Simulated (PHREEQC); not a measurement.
Predominance of Fe at 25 °C: total Fe 4e-06 mol/kgw, in an inert sodium salt; pH is set by adding NaOH or an inert acid, and the ionic strength runs from 0.0010 to 0.14 mol/kgw over the map. No CO2 enters from the air. The second axis is pe, inside the stability field of water, with full redox equilibrium. Only these solids could form: Hematite, Magnetite.  Each point names the form that holds most of the Fe.

The numbers come from PHREEQC with the ion-association model, wateq4f.dat.

Question: Which form predominates at each of these points? (1) pH 1, pe 6 (Eh 0.35 V); (2) pH 7, pe 3 (Eh 0.18 V); (3) pH 1, pe 7 (Eh 0.41 V); (4) pH 10, pe -8 (Eh -0.47 V); (5) pH 3, pe 16 (Eh 0.95 V); (6) pH 12, pe -10 (Eh -0.59 V).

Answer: (1) Fe+2; (2) Hematite (solid); (3) Fe+2; (4) Magnetite (solid); (5) Hematite (solid); (6) Magnetite (solid).

Phases and species missing from the database can't appear, and slow reactions may keep a real system off this map.  Solid Fe(OH)2 and iron metal are not in the database.
